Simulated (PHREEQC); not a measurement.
Part of a PHREEQC output (ion-association model, wateq4f.dat) (species under 1e-09 mol/kgw left out):

```
Initial solution 1.

-----------------------------Solution composition------------------------------

	Elements           Molality       Moles

	Cl                2.000e-01   2.000e-01
	F                 9.600e-04   9.600e-04
	Na                2.116e-01   2.116e-01
	S(6)              5.800e-03   5.800e-03

----------------------------Description of solution----------------------------

                                       pH  =   3.331      Charge balance
                                       pe  =   4.000
                        Activity of water  =   0.993
                 Ionic strength (mol/kgw)  =   2.152e-01
                       Mass of water (kg)  =   1.000e+00
                 Total alkalinity (eq/kg)  =  -9.600e-04
                       Temperature (°C)  =  25.00
                  Electrical balance (eq)  =  -2.776e-17
 Percent error, 100*(Cat-|An|)/(Cat+|An|)  =  -0.00
                               Iterations  =   7
                                  Total H  = 1.110134e+02
                                  Total O  = 5.552942e+01

----------------------------Distribution of species----------------------------

                                               Log       Log       Log    mole V
   Species          Molality    Activity  Molality  Activity     Gamma  cm³/mol

   H+              5.872e-04   4.667e-04    -3.231    -3.331    -0.100      0.00
   H2O             5.551e+01   9.929e-01     1.744    -0.003     0.000     18.07
Cl            2.000e-01
   Cl-             2.000e-01   1.412e-01    -0.699    -0.850    -0.151     (0)
F             9.600e-04
   F-              6.276e-04   4.399e-04    -3.202    -3.357    -0.154     (0)
   HF              2.930e-04   3.079e-04    -3.533    -3.512     0.022     (0)
   NaF             3.747e-05   3.937e-05    -4.426    -4.405     0.022     (0)
   HF2-            7.414e-07   5.197e-07    -6.130    -6.284    -0.154     (0)
   H2F2            2.351e-07   2.470e-07    -6.629    -6.607     0.022     (0)
Na            2.116e-01
   Na+             2.102e-01   1.555e-01    -0.677    -0.808    -0.131     (0)
   NaSO4-          1.317e-03   9.771e-04    -2.880    -3.010    -0.130     (0)
   NaF             3.747e-05   3.937e-05    -4.426    -4.405     0.022     (0)
S(6)          5.800e-03
   SO4-2           4.404e-03   1.253e-03    -2.356    -2.902    -0.546     (0)
   NaSO4-          1.317e-03   9.771e-04    -2.880    -3.010    -0.130     (0)
   HSO4-           7.857e-05   5.687e-05    -4.105    -4.245    -0.140     (0)

------------------------------Saturation indices-------------------------------

  Phase               SI** log IAP   log K(298 K,   1 atm)

  H2(g)           -14.66    -17.81   -3.15  H2
  H2O(g)           -1.51     -0.00    1.51  H2O
  Halite           -3.24     -1.66    1.58  NaCl
  Mirabilite       -3.44     -4.55   -1.11  Na2SO4:10H2O
  O2(g)           -53.87    -56.76   -2.89  O2
  Thenardite       -4.34     -4.52   -0.18  Na2SO4

**For a gas, SI = log10(fugacity). Fugacity = pressure * phi / 1 atm.
  For ideal gases, phi = 1.
```

Task: What share of the F does its main species hold, and what mean charge does dissolved F carry?

Result: F- holds 65 % of the F; over all its species the charge per F is -0.65.

This is a speciation only: nothing precipitates in the calculation. Complexes and solids missing from the database can't appear. Rows of some solids may be left out of the saturation table. The pe isn't typed and stays at its default of 4, so the indices of metals, sulfur and redox gases mean little.
